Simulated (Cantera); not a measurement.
Source: NASA polynomial tables (part measured, part estimated), evaluated in Cantera. Values are per mole of reaction as written; species without (g) are pure solids or liquids, kept so even where they would boil at 1 bar.

3 MgO → 3 Mg + O3(g), with ΔH° = 1945.6 kJ and ΔS° = 255.8 J/K at 300 K.

Problem. How far is the shortcut ΔG° ≈ ΔH°(300 K) − T·ΔS°(300 K) from the full temperature-dependent value at 750, 800, 850, 900, 950, 1000 K?

Solution. 
```csv
T (K),shortcut (kJ),full (kJ),difference (kJ),difference in log10 K,condensed phases
750,1753.7,1754.7,-1.0,0.07,"MgO(s), Mg(s)"
800,1740.9,1742.2,-1.3,0.08,"MgO(s), Mg(s)"
850,1728.1,1729.6,-1.5,0.09,"MgO(s), Mg(s)"
900,1715.3,1717.1,-1.8,0.10,"MgO(s), Mg(s)"
950,1702.5,1703.8,-1.3,0.07,"MgO(s), Mg(l)"
1000,1689.7,1689.9,-0.2,0.01,"MgO(s), Mg(l)"
```
The shortcut ignores heat capacities and the phase changes listed.
